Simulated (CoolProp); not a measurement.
The fluid at 457.38 K and 14.6 MPa is throttled through a valve to 2.53 MPa with no heat exchange. The same conditions are run with several fluids, on thermodynamics alone (safety and materials aside).

Model: reference Helmholtz-energy equation of state of each fluid (diethyl ether: Thol 2014; 1,2-dichloroethane: Thol 2015; dodecamethylpentasiloxane (MD3M): Thol 2019; o-xylene: Zhou 2012; acetone: Lemmon 2006), in CoolProp.

Task: Rank diethyl ether, 1,2-dichloroethane, dodecamethylpentasiloxane (MD3M), o-xylene, acetone by temperature change (K), highest first.

Result: dodecamethylpentasiloxane (MD3M) (+3.5), o-xylene (+2.9), 1,2-dichloroethane (+0.9), acetone (-2.5), diethyl ether (-13.7)

| fluid | final phase | final density (kg/m³) |
|---|---|---|
| diethyl ether | two-phase, vapour fraction 0.129 | 301 |
| 1,2-dichloroethane | liquid | 975 |
| dodecamethylpentasiloxane (MD3M) | liquid | 715 |
| o-xylene | liquid | 731 |
| acetone | liquid | 563 |
